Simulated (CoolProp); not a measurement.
The fluid at 437.19 K and 6 MPa is throttled through a valve to 3.54 MPa with no heat exchange. The same conditions are run with several fluids, on thermodynamics alone (safety and materials aside).

The numbers come from the reference Helmholtz-energy equation of state of each fluid (CHF3 (R23): Penoncello 2003; R227EA: Lemmon 2016; dimethyl ether: Wu 2011; c-C4F8 (RC318): Platzer 1990; ethane: Bücker 2006) in CoolProp. The equations of Platzer and Polt are older, rougher fits.

```json
[
 {"fluid": "CHF3 (R23)", "temperature change (K)": "-10.5", "final phase": "gas", "final density (kg/m³)": "75.2"},
 {"fluid": "R227EA", "temperature change (K)": "-17.7", "final phase": "supercritical", "final density (kg/m³)": "256"},
 {"fluid": "dimethyl ether", "temperature change (K)": "-23.8", "final phase": "gas", "final density (kg/m³)": "63.3"},
 {"fluid": "c-C4F8 (RC318)", "temperature change (K)": "-18.7", "final phase": "supercritical", "final density (kg/m³)": "363"},
 {"fluid": "ethane", "temperature change (K)": "-10.1", "final phase": "gas", "final density (kg/m³)": "32.6"}
]
```
